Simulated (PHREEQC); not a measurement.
Part of a PHREEQC output (ion-association model, phreeqc.dat) (species under 1e-09 mol/kgw left out):

```
Initial solution 1.

-----------------------------Solution composition------------------------------

	Elements           Molality       Moles

	C(4)              1.400e-02   1.400e-02
	Cl                9.100e-02   9.100e-02
	K                 6.200e-04   6.200e-04
	Li                2.800e-02   2.800e-02
	S(6)              3.100e-04   3.100e-04

----------------------------Description of solution----------------------------

                                       pH  =   1.284      Charge balance
                                       pe  =   4.000
    Specific Conductance (µS/cm,  25°C)  = 25202
                        Density (g/cm³)  =   0.99946
                               Volume (L)  =   1.00469
                        Activity of water  =   0.997
                 Ionic strength (mol/kgw)  =   9.149e-02
                       Mass of water (kg)  =   1.000e+00
                 Total alkalinity (eq/kg)  =  -6.300e-02
                       Total CO2 (mol/kg)  =   1.400e-02
                       Temperature (°C)  =  25.00
                           Pressure (atm)  = 10.00
                  Electrical balance (eq)  =  -5.421e-18
 Percent error, 100*(Cat-|An|)/(Cat+|An|)  =  -0.00
                               Iterations  =  10
                                  Total H  = 1.110754e+02
                                  Total O  = 5.553546e+01

----------------------------Distribution of species----------------------------

                                               Log       Log       Log    mole V
   Species          Molality    Activity  Molality  Activity     Gamma  cm³/mol

   H+              6.278e-02   5.205e-02    -1.202    -1.284    -0.081      0.00
   H2O             5.551e+01   9.967e-01     1.744    -0.001     0.000     18.06
C(4)          1.400e-02
   CO2             1.399e-02   1.429e-02    -1.854    -1.845     0.009     34.43
   (CO2)2          3.670e-06   3.748e-06    -5.435    -5.426     0.009     68.86
   HCO3-           1.549e-07   1.229e-07    -6.810    -6.910    -0.100     25.16
Cl            9.100e-02
   Cl-             9.100e-02   7.035e-02    -1.041    -1.153    -0.112     18.33
K             6.200e-04
   K+              6.199e-04   4.778e-04    -3.208    -3.321    -0.113      9.26
   KSO4-           1.434e-07   1.138e-07    -6.843    -6.944    -0.100     34.34
Li            2.800e-02
   Li+             2.800e-02   2.241e-02    -1.553    -1.650    -0.097     -1.13
   LiSO4-          4.242e-06   3.347e-06    -5.372    -5.475    -0.103     (0)
S(6)          3.100e-04
   HSO4-           2.170e-04   1.706e-04    -3.664    -3.768    -0.104     40.50
   SO4-2           8.863e-05   3.403e-05    -4.052    -4.468    -0.416     15.49
   LiSO4-          4.242e-06   3.347e-06    -5.372    -5.475    -0.103     (0)
   KSO4-           1.434e-07   1.138e-07    -6.843    -6.944    -0.100     34.34

------------------------------Saturation indices-------------------------------

  Phase               SI** log IAP   log K(298 K,  10 atm)

  CO2(g)           -0.37     -1.84   -1.47  CO2
  H2(g)           -10.62    -13.72   -3.11  H2
  H2O(g)           -1.50     -0.00    1.50  H2O
  O2(g)           -62.05    -64.95   -2.90  O2
  Sylvite          -5.38     -4.47    0.90  KCl

**For a gas, SI = log10(fugacity). Fugacity = pressure * phi / 1 atm.
  For ideal gases, phi = 1.
```

Problem. What share of the S does its main species hold, and what mean charge does dissolved S carry?

Solution. HSO4- holds 70 % of the S; over all its species the charge per S is -1.29.

Precipitation was switched off in this run. Rows of some solids may be left out of the saturation table. The pe isn't typed and stays at its default of 4, so the indices of metals, sulfur and redox gases mean little.
